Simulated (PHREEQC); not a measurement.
Predominance of Cd at 25 °C: total Cd 1e-05 mol/kgw, in an inert sodium salt; pH is set by adding NaOH or an inert acid, and the ionic strength runs from 0.10 to 0.63 mol/kgw over the map. No CO2 enters from the air. The second axis is log10 of total C(4) in mol/kgw; Cd is present as Cd, under 0.21 atm of O2. The run lets Cd(OH)2, Otavite precipitate or redissolve, and no other solid.  Each point names the form that holds most of the Cd.

Computed with PHREEQC (ion-association model, wateq4f.dat).

Question: Which form predominates at each of these points? (1) pH 5.69, log total C(4) -6.5; (2) pH 11.88, log total C(4) -4.5; (3) pH 8.5, log total C(4) -1; (4) pH 9.06, log total C(4) -6.5; (5) pH 13, log total C(4) -5.

Answer: (1) Cd+2; (2) Cd(OH)2 (solid); (3) Otavite (solid); (4) Cd+2; (5) Cd(OH)2 (solid).

Phases and species missing from the database can't appear, and slow reactions may keep a real system off this map.
